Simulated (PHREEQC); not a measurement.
PHREEQC input (ion-association model, wateq4f.dat):

```
SOLUTION_SPECIES
  PO4-3 + 3H+ = H3PO4  # constants of phreeqc.dat
    -log_k 21.721
    -delta_h -10.1 kJ
SOLUTION 1
  temp 6.7
  units mol/kgw
  pH 7 charge
  C(4) 0.0014
  K 0.2994
  P 0.029
  Cl 0.24
END
```

Output (species under 1e-12 mol/kgw left out):

```
Initial solution 1.

-----------------------------Solution composition------------------------------

	Elements           Molality       Moles

	C(4)              1.400e-03   1.400e-03
	Cl                2.400e-01   2.400e-01
	K                 2.994e-01   2.994e-01
	P                 2.900e-02   2.900e-02

----------------------------Description of solution----------------------------

                                       pH  =   9.029      Charge balance
                                       pe  =   4.000
                        Activity of water  =   0.990
                 Ionic strength (mol/kgw)  =   3.213e-01
                       Mass of water (kg)  =   1.000e+00
                 Total alkalinity (eq/kg)  =   3.040e-02
                       Total CO2 (mol/kg)  =   1.400e-03
                       Temperature (°C)  =   6.70
                  Electrical balance (eq)  =  -3.502e-15
 Percent error, 100*(Cat-|An|)/(Cat+|An|)  =  -0.00
                               Iterations  =   9
                                  Total H  = 1.110428e+02
                                  Total O  = 5.562642e+01

----------------------------Distribution of species----------------------------

                                               Log       Log       Log    mole V
   Species          Molality    Activity  Molality  Activity     Gamma  cm³/mol

   OH-             3.406e-06   2.300e-06    -5.468    -5.638    -0.171     (0)
   H+              1.192e-09   9.345e-10    -8.924    -9.029    -0.106      0.00
   H2O             5.551e+01   9.904e-01     1.744    -0.004     0.000     18.02
C(4)          1.400e-03
   HCO3-           1.290e-03   9.332e-04    -2.889    -3.030    -0.141     (0)
   CO3-2           1.074e-04   2.940e-05    -3.969    -4.532    -0.563     (0)
   CO2             2.570e-06   2.767e-06    -5.590    -5.558     0.032     (0)
Cl            2.400e-01
   Cl-             2.400e-01   1.638e-01    -0.620    -0.786    -0.166     (0)
K             2.994e-01
   K+              2.958e-01   2.019e-01    -0.529    -0.695    -0.166     (0)
   KHPO4-          3.577e-03   2.588e-03    -2.446    -2.587    -0.141     (0)
P             2.900e-02
   HPO4-2          2.523e-02   6.572e-03    -1.598    -2.182    -0.584     (0)
   KHPO4-          3.577e-03   2.588e-03    -2.446    -2.587    -0.141     (0)
   H2PO4-          1.525e-04   1.103e-04    -3.817    -3.957    -0.141     (0)
   PO4-3           4.429e-05   2.147e-06    -4.354    -5.668    -1.314     (0)
   H3PO4           1.117e-11   1.203e-11   -10.952   -10.920     0.032     (0)

------------------------------Saturation indices-------------------------------

  Phase               SI** log IAP   log K(279 K,   1 atm)

  CO2(g)           -4.34     -5.56   -1.22  CO2
  H2(g)           -26.06    -29.12   -3.07  H2
  H2O(g)           -2.02     -0.00    2.01  H2O
  O2(g)           -37.70    -40.43   -2.73  O2

**For a gas, SI = log10(fugacity). Fugacity = pressure * phi / 1 atm.
  For ideal gases, phi = 1.
```

This is a speciation only: nothing precipitates in the calculation. Species that the database lacks are ignored. H3PO4, which wateq4f.dat lacks, is added to it with the constant of phreeqc.dat. Constants without temperature data keep their 25 °C values here. Rows of some solids may be left out of the saturation table. The pe isn't typed and stays at its default of 4, so the indices of metals, sulfur and redox gases mean little. Solids whose constants lack an enthalpy keep their 25 °C log K in the table.
